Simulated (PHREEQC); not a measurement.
PHREEQC input (ion-association model, phreeqc.dat):

```
SOLUTION 1
  temp 60
  units mmol/kgw
  pH 7 charge
  Cl 1.7
  K 1.7
END
USE solution 1
INCREMENTAL_REACTIONS true
KINETICS 1
  Quartz
    -formula SiO2
    -m0 0.97
    -parms 40 1
  -steps 3.125e+06 3.125e+06 3.125e+06 3.125e+06 3.12e+06 3.13e+06 3.13e+06 3.12e+06 3.12e+06 3.13e+06 3.13e+06 3.12e+06 3.12e+06 3.13e+06 3.13e+06 3.12e+06
  -cvode true
EQUILIBRIUM_PHASES 1
  CO2(g) -2.5 10
  O2(g) -0.68 10
SELECTED_OUTPUT 1
  -reset false
  -pH true
  -pe true
  -ionic_strength true
  -water true
  -kinetic_reactants Quartz
  -totals C Cl K Si C(-4) C(4)
  -molalities H+ K+ H4SiO4 Cl- CO3-2 OH- O2 HCO3- CO2 (CO2)2
    H3SiO4- H2SiO4-2
  -saturation_indices Quartz Sylvite
PRINT
  -reset false
END
```

Selected output (columns that matter, 13 of 16 rows; time (s) added in front):

```
time (s)	pH	mu	C	Si	m_H+	m_H4SiO4	m_OH-	m_HCO3-	si_Quartz	k_Quartz	dk_Quartz
3.125e+06	5.2856	0.0017054	5.7382e-05	9.3389e-05	5.4257e-06	9.3381e-05	1.9579e-08	5.3985e-06	-0.5104	0.96991	-9.3388e-05
6.25e+06	5.2854	0.0017054	5.738e-05	0.00015793	5.4283e-06	0.00015791	1.957e-08	5.396e-06	-0.2822	0.96984	-6.4537e-05
9.375e+06	5.2852	0.0017054	5.7378e-05	0.00020254	5.4301e-06	0.00020252	1.9563e-08	5.3942e-06	-0.1741	0.9698	-4.4611e-05
1.562e+07	5.2851	0.0017055	5.7376e-05	0.0002547	5.4322e-06	0.00025468	1.9556e-08	5.3921e-06	-0.0746	0.96975	-2.1301e-05
1.875e+07	5.285	0.0017055	5.7375e-05	0.00026947	5.4328e-06	0.00026945	1.9554e-08	5.3915e-06	-0.0501	0.96973	-1.477e-05
2.188e+07	5.285	0.0017055	5.7375e-05	0.00027967	5.4332e-06	0.00027965	1.9552e-08	5.3911e-06	-0.034	0.96972	-1.0199e-05
2.812e+07	5.285	0.0017055	5.7374e-05	0.00029154	5.4336e-06	0.00029152	1.955e-08	5.3907e-06	-0.0159	0.96971	-4.8543e-06
3.125e+07	5.285	0.0017055	5.7374e-05	0.00029491	5.4338e-06	0.00029489	1.955e-08	5.3905e-06	-0.011	0.96971	-3.3704e-06
3.438e+07	5.2849	0.0017055	5.7374e-05	0.00029723	5.4339e-06	0.00029721	1.955e-08	5.3904e-06	-0.0075	0.9697	-2.3218e-06
3.75e+07	5.2849	0.0017055	5.7374e-05	0.00029883	5.4339e-06	0.00029881	1.9549e-08	5.3904e-06	-0.0052	0.9697	-1.5997e-06
4.062e+07	5.2849	0.0017055	5.7374e-05	0.00029994	5.434e-06	0.00029992	1.9549e-08	5.3903e-06	-0.0036	0.9697	-1.1065e-06
4.688e+07	5.2849	0.0017055	5.7374e-05	0.00030124	5.434e-06	0.00030121	1.9549e-08	5.3903e-06	-0.0017	0.9697	-5.3122e-07
5e+07	5.2849	0.0017055	5.7374e-05	0.00030161	5.434e-06	0.00030158	1.9549e-08	5.3903e-06	-0.0012	0.9697	-3.6648e-07
```

Complexes and solids missing from the database can't appear. At this temperature some constants are extrapolated from 25 °C, and those without enthalpy data are left unchanged.
